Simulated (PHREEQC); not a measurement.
Na2CO3 is added in steps, without added water, to 1 kg of water holding 0.0032 mol/kgw NH3, 1.6e-05 mol/kgw H4SiO4 and 0.00092 mol/kgw K2CO3, at 20 °C. O2 is buffered at 0.21 atm. The system is closed to CO2. Only these solids could form: SiO2(a), Nahcolite, Natron.

Base run: PHREEQC, ion-association model, wateq4f.dat. Each further column changes one thing. The table gives HCO3- (mol/kgw).

```
Na2CO3 added (mol)      base  diluted 2-fold with water  H4SiO4 from 1.6e-05 to 3.2e-06 mol/kgw  NH3 replaced by NH4Br at the same molality  no solid may form
------------------  --------  -------------------------  --------------------------------------  ------------------------------------------  -----------------
0                   0.000250                   0.000166                                0.000247                                    0.000873           0.000250
0.00064             0.000356                   0.000302                                0.000352                                     0.00140           0.000356
0.0016              0.000474                        ___                                0.000470                                         ___           0.000474
0.00256             0.000567                   0.000541                                0.000562                                     0.00240           0.000567
0.0032              0.000620                        ___                                0.000615                                     0.00257           0.000620
0.00384             0.000668                        ___                                0.000663                                         ___           0.000668
0.0048              0.000732                   0.000715                                0.000727                                     0.00283           0.000732
0.00576             0.000789                        ___                                0.000784                                     0.00293           0.000789
0.0064              0.000824                   0.000811                                0.000819                                         ___           0.000824
```

**Question.** Fill in the missing entries.

**Answer.** 
- 0.0016, diluted 2-fold with water: 0.000439
- 0.0016, NH3 replaced by NH4Br at the same molality: 0.00201
- 0.0032, diluted 2-fold with water: 0.000597
- 0.00384, diluted 2-fold with water: 0.000648
- 0.00384, NH3 replaced by NH4Br at the same molality: 0.00270
- 0.00576, diluted 2-fold with water: 0.000775
- 0.0064, NH3 replaced by NH4Br at the same molality: 0.00298
